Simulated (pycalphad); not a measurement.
**Freezing of Ti-B alloys with rising B**

All values are pycalphad results on the COST 507 light-alloy database (1999) (1 atm), not direct measurements. The database dates from 1999; later assessments differ in places, in temperatures and in the compounds included. Phase fractions are per mole of atoms.

Scheil-Gulliver runs (no diffusion in the solid, steps of 4 K) beside full equilibrium.

```json
[
 {"alloy": "Ti-19.85B (at.%)", "liquidus (K)": "2012", "Scheil, half solid (K)": "at the invariant end", "Scheil, 80 % solid (K)": "at the invariant end", "Scheil, invariant end (K)": "1814", "liquid left at that end": "0.70", "equilibrium solidus (K)": "1814"},
 {"alloy": "Ti-59.55B (at.%)", "liquidus (K)": "…", "Scheil, half solid (K)": "…", "Scheil, 80 % solid (K)": "…", "Scheil, invariant end (K)": "1814", "liquid left at that end": "…", "equilibrium solidus (K)": "…"},
 {"alloy": "Ti-79.4B (at.%)", "liquidus (K)": "3248", "Scheil, half solid (K)": "2685", "Scheil, 80 % solid (K)": "at the invariant end", "Scheil, invariant end (K)": "2332", "liquid left at that end": "0.41", "equilibrium solidus (K)": "2332"}
]
```

Complete the blanks.


- Ti-59.55B (at.%), liquidus (K): 3411
- Ti-59.55B (at.%), Scheil, half solid (K): 3190
- Ti-59.55B (at.%), Scheil, 80 % solid (K): 2382
- Ti-59.55B (at.%), liquid left at that end: 0.07
- Ti-59.55B (at.%), equilibrium solidus (K): 2474
